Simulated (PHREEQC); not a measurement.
PHREEQC input (ion-association model, wateq4f.dat):

```
SOLUTION 1
  temp 84
  units mol/kgw
  pH 7 charge
  Cl 0.047
  S(6) 0.02228
  Li 0.044
  Mg 0.00028
END
```

Output (species under 1e-12 mol/kgw left out):

```
Initial solution 1.

-----------------------------Solution composition------------------------------

	Elements           Molality       Moles

	Cl                4.700e-02   4.700e-02
	Li                4.400e-02   4.400e-02
	Mg                2.800e-04   2.800e-04
	S(6)              2.228e-02   2.228e-02

----------------------------Description of solution----------------------------

                                       pH  =   1.628      Charge balance
                                       pe  =   4.000
                        Activity of water  =   0.998
                 Ionic strength (mol/kgw)  =   7.674e-02
                       Mass of water (kg)  =   1.000e+00
                 Total alkalinity (eq/kg)  =  -4.700e-02
                       Temperature (°C)  =  84.00
                  Electrical balance (eq)  =  -1.087e-10
 Percent error, 100*(Cat-|An|)/(Cat+|An|)  =  -0.00
                               Iterations  =   9
                                  Total H  = 1.110594e+02
                                  Total O  = 5.559534e+01

----------------------------Distribution of species----------------------------

                                               Log       Log       Log    mole V
   Species          Molality    Activity  Molality  Activity     Gamma  cm³/mol

   H+              2.874e-02   2.354e-02    -1.542    -1.628    -0.087      0.00
   OH-             1.622e-11   1.230e-11   -10.790   -10.910    -0.120     (0)
   H2O             5.551e+01   9.976e-01     1.744    -0.001     0.000     18.59
Cl            4.700e-02
   Cl-             4.700e-02   3.573e-02    -1.328    -1.447    -0.119     (0)
Li            4.400e-02
   Li+             4.374e-02   3.457e-02    -1.359    -1.461    -0.102     (0)
   LiSO4-          2.597e-04   2.022e-04    -3.585    -3.694    -0.109     (0)
Mg            2.800e-04
   Mg+2            1.957e-04   7.683e-05    -3.708    -4.114    -0.406     (0)
   MgSO4           8.432e-05   8.582e-05    -4.074    -4.066     0.008     (0)
   MgOH+           1.269e-12   1.010e-12   -11.897   -11.996    -0.099     (0)
S(6)          2.228e-02
   HSO4-           1.826e-02   1.410e-02    -1.738    -1.851    -0.112     (0)
   SO4-2           3.673e-03   1.340e-03    -2.435    -2.873    -0.438     (0)
   LiSO4-          2.597e-04   2.022e-04    -3.585    -3.694    -0.109     (0)
   MgSO4           8.432e-05   8.582e-05    -4.074    -4.066     0.008     (0)

------------------------------Saturation indices-------------------------------

  Phase               SI** log IAP   log K(357 K,   1 atm)

  Brucite         -14.42     -0.86   13.56  Mg(OH)2
  Epsomite         -5.20     -6.99   -1.80  MgSO4:7H2O
  H2(g)           -11.26    -14.62   -3.36  H2
  H2O(g)           -0.24     -0.00    0.24  H2O
  O2(g)           -44.14    -47.25   -3.11  O2

**For a gas, SI = log10(fugacity). Fugacity = pressure * phi / 1 atm.
  For ideal gases, phi = 1.
```

No solid was allowed to form. Complexes and solids missing from the database can't appear. Away from 25 °C the constants follow the database's enthalpies or fits; those with neither stay at their 25 °C values. Rows of some solids may be left out of the saturation table. The pe isn't typed and stays at its default of 4, so the indices of metals, sulfur and redox gases mean little. Solids whose constants lack an enthalpy keep their 25 °C log K in the table.
